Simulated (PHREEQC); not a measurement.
Part of a PHREEQC output (ion-association model, phreeqc.dat) (species under 1e-09 mol/kgw left out):

```
Initial solution 1.

-----------------------------Solution composition------------------------------

	Elements           Molality       Moles

	F                 2.400e-03   2.400e-03
	Na                1.300e-03   1.300e-03

----------------------------Description of solution----------------------------

                                       pH  =   3.490      Charge balance
                                       pe  =   4.000
    Specific Conductance (µS/cm,  25°C)  = 264
                        Density (g/cm³)  =   0.99711
                               Volume (L)  =   1.00297
                        Activity of water  =   1.000
                 Ionic strength (mol/kgw)  =   1.637e-03
                       Mass of water (kg)  =   1.000e+00
                 Total alkalinity (eq/kg)  =  -1.100e-03
                       Temperature (°C)  =  25.00
                  Electrical balance (eq)  =   1.460e-12
 Percent error, 100*(Cat-|An|)/(Cat+|An|)  =   0.00
                               Iterations  =   7
                                  Total H  = 1.110135e+02
                                  Total O  = 5.550622e+01

----------------------------Distribution of species----------------------------

                                               Log       Log       Log    mole V
   Species          Molality    Activity  Molality  Activity     Gamma  cm³/mol

   H+              3.379e-04   3.239e-04    -3.471    -3.490    -0.018      0.00
   H2O             5.551e+01   9.999e-01     1.744    -0.000     0.000     18.07
F             2.400e-03
   F-              1.632e-03   1.560e-03    -2.787    -2.807    -0.020     -1.31
   HF              7.573e-04   7.576e-04    -3.121    -3.121     0.000     12.50
   HF2-            4.743e-06   4.534e-06    -5.324    -5.344    -0.020     22.07
   NaF             1.114e-06   1.115e-06    -5.953    -5.953     0.000      7.26
Na            1.300e-03
   Na+             1.299e-03   1.242e-03    -2.886    -2.906    -0.019     -1.46
   NaF             1.114e-06   1.115e-06    -5.953    -5.953     0.000      7.26

------------------------------Saturation indices-------------------------------

  Phase               SI** log IAP   log K(298 K,   1 atm)

  H2(g)           -15.03    -18.13   -3.10  H2
  H2O(g)           -1.50     -0.00    1.50  H2O
  O2(g)           -53.23    -56.12   -2.89  O2

**For a gas, SI = log10(fugacity). Fugacity = pressure * phi / 1 atm.
  For ideal gases, phi = 1.
```

What share of the F does its main species hold, and what mean charge does dissolved F carry?

F- holds 68 % of the F; over all its species the charge per F is -0.68.

This is a speciation only: nothing precipitates in the calculation. Rows of some solids may be left out of the saturation table. The pe isn't typed and stays at its default of 4, so the indices of metals, sulfur and redox gases mean little.
